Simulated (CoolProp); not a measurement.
A single-stage vapour-compression cycle with the fluid: evaporating at 301.15 K (dew point), condensing at 351.15 K (bubble point), superheat 5 K, subcooling 5 K, compressor efficiency 0.8, no pressure losses. The same conditions are run with several fluids, on thermodynamics alone (safety and materials aside).

Values from CoolProp's reference Helmholtz-energy equation of state of each fluid (cyclohexane: Zhou 2014; propyne: Polt 1992; dimethyl ether: Wu 2011; isohexane: Lemmon 2006; R1234yf: Lemmon 2022; vinyl chloride: Thol 2022). The equations of Platzer and Polt are older, rougher fits.

Task: Rank cyclohexane, propyne, dimethyl ether, isohexane, R1234yf, vinyl chloride by cooling COP, highest first.

Result: cyclohexane (4.23), vinyl chloride (4.05), isohexane (3.98), propyne (3.91), dimethyl ether (3.81), R1234yf (3.07)

| fluid | pressure ratio | discharge temperature (K) | refrigerating effect (kJ/kg) | volumetric capacity (kJ/m³) |
|---|---|---|---|---|
| cyclohexane | 6.27 | 358.8 | 308 | 153 |
| propyne | 3.39 | 377.1 | 352 | 3940 |
| dimethyl ether | 3.33 | 371.6 | 287 | 3780 |
| isohexane | 5.41 | 351.2 | 247 | 273 |
| R1234yf | 3.26 | 358.0 | 79.1 | 3160 |
| vinyl chloride | 3.45 | 384.8 | 252 | 2890 |

The compression ends wet for: isohexane.
